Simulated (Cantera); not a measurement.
Carbothermic reduction: Cu2O + CO + N2 + C

Feed: 1 mol Cu2O, 18 mol CO, 0.11 mol N2, a varied amount of C, held at 1375 °C and 68.0 Pa.

Method: chemical equilibrium by Gibbs-energy minimisation in Cantera with the NASA 1993 tables (ideal gas, pure condensed phases). Candidate condensed phases: C, Cu, CuO, Cu2O; 27 gas species. Kinetics and transport are ignored.

```csv
n(C) (mol),x CO,x Cu,x CO2,x N2,x Cu2,x O,n C(graphite)
0.76,0.887,0.0957,0.0115,0.00527,7.31e-5,1.78e-8,0
1,0.900,0.0946,1.12e-7,0.00521,7.15e-5,<1e-12,0
1.3,0.900,0.0946,1.12e-7,0.00521,7.15e-5,<1e-12,0.300
1.5,0.900,0.0946,1.12e-7,0.00521,7.15e-5,<1e-12,0.500
1.8,0.900,0.0946,1.12e-7,0.00521,7.15e-5,<1e-12,0.800
2.1,0.900,0.0946,1.12e-7,0.00521,7.15e-5,<1e-12,1.10
2.3,0.900,0.0946,1.12e-7,0.00521,7.15e-5,<1e-12,1.30
2.6,0.900,0.0946,1.12e-7,0.00521,7.15e-5,<1e-12,1.60
2.9,0.900,0.0946,1.12e-7,0.00521,7.15e-5,<1e-12,1.90
3.1,0.900,0.0946,1.12e-7,0.00521,7.15e-5,<1e-12,2.10
3.4,0.900,0.0946,1.12e-7,0.00521,7.15e-5,<1e-12,2.40
```
x: gas mole fraction; n: condensed amount in mol.

From 0.76 mol C to 1 mol C nothing is condensed. From 1.3 mol C to 3.4 mol C the condensed part is C(graphite). The main Cu-bearing gas is Cu throughout.
